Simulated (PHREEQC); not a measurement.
Part of a PHREEQC output (ion-association model, phreeqc.dat) (species under 1e-09 mol/kgw left out):

```
Initial solution 1.

-----------------------------Solution composition------------------------------

	Elements           Molality       Moles

	Na                1.800e-04   1.800e-04
	S(-2)             1.400e-02   1.400e-02

----------------------------Description of solution----------------------------

                                       pH  =   5.070      Charge balance
                                       pe  =   4.000
    Specific Conductance (µS/cm,  25°C)  = 24
                        Density (g/cm³)  =   0.99701
                               Volume (L)  =   1.00348
                        Activity of water  =   1.000
                 Ionic strength (mol/kgw)  =   1.886e-04
                       Mass of water (kg)  =   1.000e+00
                 Total alkalinity (eq/kg)  =   1.800e-04
                       Temperature (°C)  =  25.00
                  Electrical balance (eq)  =   3.140e-17
 Percent error, 100*(Cat-|An|)/(Cat+|An|)  =   0.00
                               Iterations  =   8
                                  Total H  = 1.110403e+02
                                  Total O  = 5.550622e+01

----------------------------Distribution of species----------------------------

                                               Log       Log       Log    mole V
   Species          Molality    Activity  Molality  Activity     Gamma  cm³/mol

   H+              8.641e-06   8.508e-06    -5.063    -5.070    -0.007      0.00
   OH-             1.208e-09   1.189e-09    -8.918    -8.925    -0.007     -4.13
   H2O             5.551e+01   9.998e-01     1.744    -0.000     0.000     18.07
Na            1.800e-04
   Na+             1.800e-04   1.772e-04    -3.745    -3.752    -0.007     -1.50
S(-2)         1.400e-02
   H2S             1.381e-02   1.381e-02    -1.860    -1.860     0.000     37.16
   HS-             1.886e-04   1.857e-04    -3.724    -3.731    -0.007     20.59

------------------------------Saturation indices-------------------------------

  Phase               SI** log IAP   log K(298 K,   1 atm)

  H2(g)           -18.19    -21.29   -3.10  H2
  H2O(g)           -1.50     -0.00    1.50  H2O
  H2S(g)           -0.81     -8.80   -7.99  H2S
  O2(g)           -46.91    -49.80   -2.89  O2
  Sulfur           11.40     16.28    4.88  S

**For a gas, SI = log10(fugacity). Fugacity = pressure * phi / 1 atm.
  For ideal gases, phi = 1.
```

Task: What share of the S does its main species hold, and what mean charge does dissolved S carry?

Result: H2S holds 99 % of the S; over all its species the charge per S is -0.01.

Precipitation was switched off in this run. Complexes and solids missing from the database can't appear. Rows of some solids may be left out of the saturation table. The pe isn't typed and stays at its default of 4, so the indices of metals, sulfur and redox gases mean little.
